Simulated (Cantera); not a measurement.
An adiabatic, constant-pressure homogeneous reactor starts with C3H8 : O2 : N2 = 1 : 2.94 : 11.1 (molar parts), equivalence ratio 1.7, at 1700 K and 5.00 bar. Integrator tolerance rtol = 1e-08.

Model: GRI-Mech 3.0 (53 species, 325 reactions), integrated in Cantera. GRI-Mech 3.0 was tuned for natural gas; its chemistry of propane as a main component is partial and can be far from experiment.

Task: What does this change do: C3H8 1 to 0.31 parts?

Result: 
```csv
quantity,before,after
time of steepest temperature rise,7.00 µs,6.07 µs
temperature at 3.00 s,2888 K,2639 K
equilibrium temperature,2888 K,2639 K
x(C3H8) at 3.00 s,<1e-12 (gas-phase equilibrium <1e-12),<1e-12 (gas-phase equilibrium <1e-12)
x(O2) at 3.00 s,0.000366 (gas-phase equilibrium 0.000366),0.0847 (gas-phase equilibrium 0.0847)
x(H2O2) at 3.00 s,7.54e-8 (gas-phase equilibrium 7.54e-8),4.69e-7 (gas-phase equilibrium 4.69e-7)
x(HCO) at 3.00 s,8.65e-7 (gas-phase equilibrium 8.65e-7),2.79e-9 (gas-phase equilibrium 2.79e-9)
x(CH2O) at 3.00 s,2.39e-8 (gas-phase equilibrium 2.39e-8),1.73e-11 (gas-phase equilibrium 1.73e-11)
x(C2H) at 3.00 s,<1e-12 (gas-phase equilibrium <1e-12),<1e-12 (gas-phase equilibrium <1e-12)
```

Task: What does this change do: initial temperature 1700 to 1575 K?

Result: 
```tsv
quantity	before	after
time of steepest temperature rise	7.00 µs	16.6 µs
temperature at 3.00 s	2888 K	2809 K
equilibrium temperature	2888 K	2809 K
x(C3H8) at 3.00 s	<1e-12 (gas-phase equilibrium <1e-12)	<1e-12 (gas-phase equilibrium <1e-12)
x(O2) at 3.00 s	0.000366 (gas-phase equilibrium 0.000366)	0.000207 (gas-phase equilibrium 0.000207)
x(H2O2) at 3.00 s	7.54e-8 (gas-phase equilibrium 7.54e-8)	5.07e-8 (gas-phase equilibrium 5.07e-8)
x(HCO) at 3.00 s	8.65e-7 (gas-phase equilibrium 8.65e-7)	7.26e-7 (gas-phase equilibrium 7.26e-7)
x(CH2O) at 3.00 s	2.39e-8 (gas-phase equilibrium 2.39e-8)	2.40e-8 (gas-phase equilibrium 2.40e-8)
x(C2H) at 3.00 s	<1e-12 (gas-phase equilibrium <1e-12)	<1e-12 (gas-phase equilibrium <1e-12)
```
